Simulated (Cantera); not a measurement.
A freely propagating, adiabatic, planar premixed flame of C₂H₆ : O₂ : N₂ = 1 : 3.76 : 14.2 (molar parts), unburnt at 350 K and 10.0 bar; mixture-averaged transport, grid criteria slope 0.08 and curve 0.16, no radiation.

Detailed kinetics in Cantera: GRI-Mech 3.0 (53 species, 325 reactions). Burning velocities carry a grid error of a few per cent, more on coarse grids.

Task: What does this change do: N2 14.2 to 18 parts?

Result: 
| quantity | before | after |
|---|---|---|
| laminar burning velocity | 26.0 cm/s | 14.3 cm/s |
| thermal thickness | 0.0651 mm | 0.104 mm |
| peak x(CH₃) | 0.000823 | 0.000391 |
| peak x(C₂H₂) | 0.000712 | 0.000460 |
| peak x(H₂) | 0.00904 | 0.00579 |
